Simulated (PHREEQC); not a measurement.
1.6 g of hydrous ferric oxide (600 m²/g; 0.2 weak and 0.005 strong sites per Fe, Dzombak-Morel constants, diffuse double layer) in 1 kg of water with 0.3 mol/kgw of an inert sodium salt and 1.4e-05 mol NaAsO2 and 0.00032 mol H3BO3, at 25 °C; the pH is set by adding NaOH or the inert anion's acid. The system is closed to oxygen. The system is closed to CO2. Nothing may precipitate in this run.

The numbers come from PHREEQC with the ion-association model, wateq4f.dat.

```tsv
pH	As sorbed (%)	B sorbed (%)	surface charge σ (C/m²)	surface potential ψ (mV)
3	86.9	0.0	0.367	125
3.38	94.0	0.0	0.363	125
3.75	97.2	0.1	0.356	124
4.5	99.3	0.2	0.318	118
4.88	99.6	0.4	?	112
5.25	99.7	0.6	0.240	?
5.62	99.8	?	0.196	94
6.38	99.8	1.0	0.116	70
6.75	99.9	1.1	0.085	56
7.12	99.9	1.2	0.058	?
7.5	99.9	1.2	?	26
8.25	99.8	1.0	-0.008	-6
8.62	99.8	0.9	-0.028	-22
9	99.7	0.6	-0.051	-38
```

**Question.** Complete the blanks.

**Answer.** 
- 4.88, surface charge σ (C/m²): 0.282
- 5.25, surface potential ψ (mV): 104
- 5.62, B sorbed (%): 0.7
- 7.12, surface potential ψ (mV): 42
- 7.5, surface charge σ (C/m²): 0.034

Species that the database lacks are ignored. The oxide is taken as insoluble; below pH 4 it would dissolve.
